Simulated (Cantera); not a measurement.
# Thermodynamics of carbothermic reduction, feed SiO₂ + C + H₂

Charge: 1 mol SiO₂, 0.85 mol C, 0.15 mol H₂.

Cantera equilibrium calculation (NASA polynomials, part measured and part estimated; ideal gas, pure solids and liquids). Candidate condensed phases: C, C₆H₆, C₇H₈, C₈H₁₈, H₂O, Si, SiC, SiO₂; 123 gas species. Mutual solubility and eutectic melting of coexisting phases are not modelled. The tables hold silica as quartz up to 1696 K and as liquid above; real silica turns to tridymite and cristobalite and melts near 1996 K. Equilibrium is a limit: real reactors are often held back by kinetics, nucleation or transport.

Problem. Map the stable condensed phases over T = 1998, 2048, 2098, 2148, 2198, 2248, 2298, 2348, 2398, 2448, 2498, 2548, 2598 K and P in Pa = 10, 42, 180, 750, 3200, 13000, 56000, 240000, 1000000.

Solution. 
```
T in K \ P in Pa
              10      42     180     750    3200   13000   56000  240000 1000000
   2598        A       A       A       A       A       A       B       B       B
   2548        A       A       A       A       A       A       B       B       B
   2498        A       A       A       A       A       B       B       B       B
   2448        A       A       A       A       A       B       B       B       B
   2398        A       A       A       A       A       B       B       B       B
   2348        A       A       A       A       B       B       B       B       B
   2298        A       A       A       A       B       B       B       B       C
   2248        A       A       A       B       B       B       B       B       C
   2198        A       A       A       B       B       B       B       B       C
   2148        A       A       A       B       B       B       B       C       C
   2098        A       A       B       B       B       B       B       C       C
   2048        A       A       B       B       B       B       B       C       C
   1998        A       B       B       B       B       B       C       C       C
```
A: gas only; B: SiO₂; C: SiC + SiO₂.
